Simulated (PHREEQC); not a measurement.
PHREEQC input (ion-association model, wateq4f.dat):

```
SOLUTION_SPECIES
  PO4-3 + 3H+ = H3PO4  # constants of phreeqc.dat
    -log_k 21.721
    -delta_h -10.1 kJ
SOLUTION 1
  temp 25
  units mol/kgw
  pH 7 charge
  P 0.25
  N(5) 4.2e-05
  C(4) 1 CO2(g) 0
END
```

Output (species under 1e-10 mol/kgw left out):

```
Initial solution 1.

-----------------------------Solution composition------------------------------

	Elements           Molality       Moles

	C(4)              3.370e-02   3.370e-02  Equilibrium with CO2(g)
	N(5)              4.200e-05   4.200e-05
	P                 2.500e-01   2.500e-01

----------------------------Description of solution----------------------------

                                       pH  =   1.419      Charge balance
                                       pe  =   4.000
                        Activity of water  =   0.994
                 Ionic strength (mol/kgw)  =   4.438e-02
                       Mass of water (kg)  =   1.000e+00
                 Total alkalinity (eq/kg)  =  -2.500e-01
                       Total CO2 (mol/kg)  =   3.370e-02
                       Temperature (°C)  =  25.00
                  Electrical balance (eq)  =  -4.350e-12
 Percent error, 100*(Cat-|An|)/(Cat+|An|)  =  -0.00
                               Iterations  =  12
                                  Total H  = 1.117625e+02
                                  Total O  = 5.657374e+01

----------------------------Distribution of species----------------------------

                                               Log       Log       Log    mole V
   Species          Molality    Activity  Molality  Activity     Gamma  cm³/mol

   H+              4.438e-02   3.811e-02    -1.353    -1.419    -0.066      0.00
   H2O             5.551e+01   9.944e-01     1.744    -0.002     0.000     18.07
C(4)          3.370e-02
   CO2             3.370e-02   3.405e-02    -1.472    -1.468     0.004     (0)
   HCO3-           4.731e-07   3.951e-07    -6.325    -6.403    -0.078     (0)
N(5)          4.200e-05
   NO3-            4.200e-05   3.422e-05    -4.377    -4.466    -0.089     (0)
P             2.500e-01
   H3PO4           2.057e-01   2.078e-01    -0.687    -0.682     0.004     (0)
   H2PO4-          4.434e-02   3.703e-02    -1.353    -1.431    -0.078     (0)
   HPO4-2          1.259e-07   6.034e-08    -6.900    -7.219    -0.319     (0)

------------------------------Saturation indices-------------------------------

  Phase               SI** log IAP   log K(298 K,   1 atm)

  CO2(g)            0.00     -1.47   -1.47  CO2
  H2(g)           -10.84    -13.99   -3.15  H2
  H2O(g)           -1.51     -0.00    1.51  H2O
  O2(g)           -61.52    -64.41   -2.89  O2

**For a gas, SI = log10(fugacity). Fugacity = pressure * phi / 1 atm.
  For ideal gases, phi = 1.
```

Precipitation was switched off in this run. H3PO4, which wateq4f.dat lacks, is added to it with the constant of phreeqc.dat. Rows of some solids may be left out of the saturation table. The pe isn't typed and stays at its default of 4, so the indices of metals, sulfur and redox gases mean little.
